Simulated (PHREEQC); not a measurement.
PHREEQC input (ion-association model, wateq4f.dat):

```
SOLUTION 1
  temp 20
  units mol/kgw
  pH 7 charge
  C(4) 0.0012
  Na 0.0232
  F 0.022
END
```

Output (species under 1e-10 mol/kgw left out):

```
Initial solution 1.

-----------------------------Solution composition------------------------------

	Elements           Molality       Moles

	C(4)              1.200e-03   1.200e-03
	F                 2.200e-02   2.200e-02
	Na                2.320e-02   2.320e-02

----------------------------Description of solution----------------------------

                                       pH  =   8.203      Charge balance
                                       pe  =   4.000
                        Activity of water  =   0.999
                 Ionic strength (mol/kgw)  =   2.298e-02
                       Mass of water (kg)  =   1.000e+00
                 Total alkalinity (eq/kg)  =   1.200e-03
                       Total CO2 (mol/kg)  =   1.200e-03
                       Temperature (°C)  =  20.00
                  Electrical balance (eq)  =  -4.649e-18
 Percent error, 100*(Cat-|An|)/(Cat+|An|)  =  -0.00
                               Iterations  =   6
                                  Total H  = 1.110136e+02
                                  Total O  = 5.550980e+01

----------------------------Distribution of species----------------------------

                                               Log       Log       Log    mole V
   Species          Molality    Activity  Molality  Activity     Gamma  cm³/mol

   OH-             1.259e-06   1.083e-06    -5.900    -5.965    -0.065     (0)
   H+              7.076e-09   6.263e-09    -8.150    -8.203    -0.053      0.00
   H2O             5.551e+01   9.992e-01     1.744    -0.000     0.000     18.05
C(4)          1.200e-03
   HCO3-           1.160e-03   1.009e-03    -2.936    -2.996    -0.060     (0)
   CO2             1.515e-05   1.523e-05    -4.819    -4.817     0.002     (0)
   CO3-2           1.184e-05   6.784e-06    -4.927    -5.169    -0.242     (0)
   NaHCO3          1.123e-05   1.129e-05    -4.949    -4.947     0.002     (0)
   NaCO3-          2.236e-06   1.946e-06    -5.650    -5.711    -0.060     (0)
F             2.200e-02
   F-              2.179e-02   1.874e-02    -1.662    -1.727    -0.065     (0)
   NaF             2.136e-04   2.147e-04    -3.670    -3.668     0.002     (0)
   HF              1.602e-07   1.611e-07    -6.795    -6.793     0.002     (0)
   HF2-            1.291e-08   1.111e-08    -7.889    -7.954    -0.065     (0)
Na            2.320e-02
   Na+             2.297e-02   1.991e-02    -1.639    -1.701    -0.062     (0)
   NaF             2.136e-04   2.147e-04    -3.670    -3.668     0.002     (0)
   NaHCO3          1.123e-05   1.129e-05    -4.949    -4.947     0.002     (0)
   NaCO3-          2.236e-06   1.946e-06    -5.650    -5.711    -0.060     (0)

------------------------------Saturation indices-------------------------------

  Phase               SI** log IAP   log K(293 K,   1 atm)

  CO2(g)           -3.41     -4.82   -1.41  CO2
  H2(g)           -24.41    -27.53   -3.13  H2
  H2O(g)           -1.64     -0.00    1.64  H2O
  Nahcolite        -4.10     -4.70   -0.59  NaHCO3
  Natron           -7.07     -8.57   -1.51  Na2CO3:10H2O
  O2(g)           -36.10    -38.95   -2.85  O2
  Thermonatrite    -8.73     -8.57    0.16  Na2CO3:H2O
  Trona           -12.70    -13.27   -0.57  NaHCO3:Na2CO3:2H2O

**For a gas, SI = log10(fugacity). Fugacity = pressure * phi / 1 atm.
  For ideal gases, phi = 1.
```

No solid was allowed to form. Rows of some solids may be left out of the saturation table. The pe isn't typed and stays at its default of 4, so the indices of metals, sulfur and redox gases mean little.
